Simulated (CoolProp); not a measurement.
The fluid at 402.97 K and 0.848 MPa is throttled through a valve to 0.289 MPa with no heat exchange. The same conditions are run with several fluids, on thermodynamics alone (safety and materials aside).

Values from CoolProp's reference Helmholtz-energy equation of state of each fluid (chloromethane (R40): Thol 2014; ethane: Bücker 2006; isobutane: Bücker 2006; carbonyl sulfide: Lemmon 2006; R1234yf: Lemmon 2022).

| fluid | temperature change (K) | final density (kg/m³) |
|---|---|---|
| chloromethane (R40) | -8.0 | 4.53 |
| ethane | -2.8 | 2.63 |
| isobutane | -5.2 | 5.24 |
| carbonyl sulfide | -5.7 | 5.33 |
| R1234yf | -4.4 | 10.2 |
